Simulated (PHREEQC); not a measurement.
PHREEQC input (ion-association model, phreeqc.dat):

```
SOLUTION 1
  temp 25
  units mg/kgw
  pH 2.5
  pe 9.2
  Na 151
  K 27.1
  Ca 66.2
  Mg 1.05
  Cl 96.8
  S(6) 661 as SO4
  Sr 0.507
  Mn(2) 13.6
END
```

Output (species under 1e-10 mol/kgw left out):

```
Initial solution 1.

-----------------------------Solution composition------------------------------

	Elements           Molality       Moles

	Ca                1.652e-03   1.652e-03
	Cl                2.730e-03   2.730e-03
	K                 6.931e-04   6.931e-04
	Mg                4.319e-05   4.319e-05
	Mn(2)             2.476e-04   2.476e-04
	Na                6.568e-03   6.568e-03
	S(6)              6.881e-03   6.881e-03
	Sr                5.786e-06   5.786e-06

----------------------------Description of solution----------------------------

                                       pH  =   2.500
                                       pe  =   9.200
    Specific Conductance (µS/cm,  25°C)  = 2542
                        Density (g/cm³)  =   0.99791
                               Volume (L)  =   1.00311
                        Activity of water  =   1.000
                 Ionic strength (mol/kgw)  =   2.072e-02
                       Mass of water (kg)  =   1.000e+00
                 Total alkalinity (eq/kg)  =  -4.638e-03
                       Temperature (°C)  =  25.00
                  Electrical balance (eq)  =  -6.962e-04
 Percent error, 100*(Cat-|An|)/(Cat+|An|)  =  -2.48
                               Iterations  =   4
                                  Total H  = 1.110171e+02
                                  Total O  = 5.553374e+01

----------------------------Distribution of species----------------------------

                                               Log       Log       Log    mole V
   Species          Molality    Activity  Molality  Activity     Gamma  cm³/mol

   H+              3.560e-03   3.162e-03    -2.449    -2.500    -0.051      0.00
   H2O             5.551e+01   9.996e-01     1.744    -0.000     0.000     18.07
Ca            1.652e-03
   Ca+2            1.252e-03   7.303e-04    -2.902    -3.136    -0.234    -17.81
   CaSO4           3.903e-04   3.922e-04    -3.409    -3.407     0.002      7.50
   CaHSO4+         9.381e-06   8.152e-06    -5.028    -5.089    -0.061     (0)
Cl            2.730e-03
   Cl-             2.729e-03   2.364e-03    -2.564    -2.626    -0.062     18.18
   MnCl+           1.221e-06   1.065e-06    -5.913    -5.973    -0.059     -3.01
   MnCl2           1.094e-09   1.099e-09    -8.961    -8.959     0.002     85.89
K             6.931e-04
   K+              6.788e-04   5.876e-04    -3.168    -3.231    -0.063      9.10
   KSO4-           1.426e-05   1.247e-05    -4.846    -4.904    -0.058     34.21
Mg            4.319e-05
   Mg+2            3.050e-05   1.801e-05    -4.516    -4.745    -0.229    -21.50
   MgSO4           1.269e-05   1.275e-05    -4.897    -4.895     0.002      5.84
Mn(2)         2.476e-04
   Mn+2            1.872e-04   1.106e-04    -3.728    -3.956    -0.229    -19.38
   MnSO4           5.909e-05   5.938e-05    -4.228    -4.226     0.002     22.54
   MnCl+           1.221e-06   1.065e-06    -5.913    -5.973    -0.059     -3.01
   MnCl2           1.094e-09   1.099e-09    -8.961    -8.959     0.002     85.89
Na            6.568e-03
   Na+             6.471e-03   5.638e-03    -2.189    -2.249    -0.060     -1.32
   NaSO4-          9.762e-05   8.532e-05    -4.010    -4.069    -0.058     14.72
S(6)          6.881e-03
   SO4-2           5.228e-03   3.020e-03    -2.282    -2.520    -0.238     14.94
   HSO4-           1.068e-03   9.284e-04    -2.971    -3.032    -0.061     40.38
   CaSO4           3.903e-04   3.922e-04    -3.409    -3.407     0.002      7.50
   NaSO4-          9.762e-05   8.532e-05    -4.010    -4.069    -0.058     14.72
   MnSO4           5.909e-05   5.938e-05    -4.228    -4.226     0.002     22.54
   KSO4-           1.426e-05   1.247e-05    -4.846    -4.904    -0.058     34.21
   MgSO4           1.269e-05   1.275e-05    -4.897    -4.895     0.002      5.84
   CaHSO4+         9.381e-06   8.152e-06    -5.028    -5.089    -0.061     (0)
   SrSO4           1.478e-06   1.485e-06    -5.830    -5.828     0.002     24.24
Sr            5.786e-06
   Sr+2            4.309e-06   2.522e-06    -5.366    -5.598    -0.233    -17.47
   SrSO4           1.478e-06   1.485e-06    -5.830    -5.828     0.002     24.24

------------------------------Saturation indices-------------------------------

  Phase               SI** log IAP   log K(298 K,   1 atm)

  Celestite        -1.46     -8.12   -6.66  SrSO4
  Gypsum           -1.08     -5.66   -4.58  CaSO4:2H2O
  H2(g)           -23.45    -26.55   -3.10  H2
  H2O(g)           -1.50     -0.00    1.50  H2O
  Halite           -6.45     -4.88    1.57  NaCl
  Hausmannite     -34.50     26.53   61.03  Mn3O4
  Manganite       -12.60     12.74   25.34  MnOOH
  O2(g)           -36.39    -39.28   -2.89  O2
  Pyrochroite     -14.16      1.04   15.20  Mn(OH)2
  Pyrolusite      -16.94     24.44   41.38  MnO2:H2O
  Sylvite          -6.76     -5.86    0.90  KCl

**For a gas, SI = log10(fugacity). Fugacity = pressure * phi / 1 atm.
  For ideal gases, phi = 1.
```

No solid was allowed to form. Rows of some solids may be left out of the saturation table.
